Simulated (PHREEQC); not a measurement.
Synthetic water in mmol/kgw, 25 °C, pH 3.66, pe 13: Na 54.1; K 4.59; Ca 7.43; Mg 0.652; Cl 19.7; S(6) 28.4; Ba 0.02; Mn(2) 1.64; Zn 0.0193.

Valence states are taken as typed.

Computed with PHREEQC (ion-association model, phreeqc.dat).

**Question.** The ionic strength comes out as 0.0959 mol/kgw. What activity coefficients do Zn+2, HSO4-, Ba+2, CaHSO4+, Na+ get?

**Answer.** Zn+2 0.38, HSO4- 0.78, Ba+2 0.37, CaHSO4+ 0.78, Na+ 0.79.

No solid was allowed to form. Examples of supersaturated solids here: Barite. Others may be too.
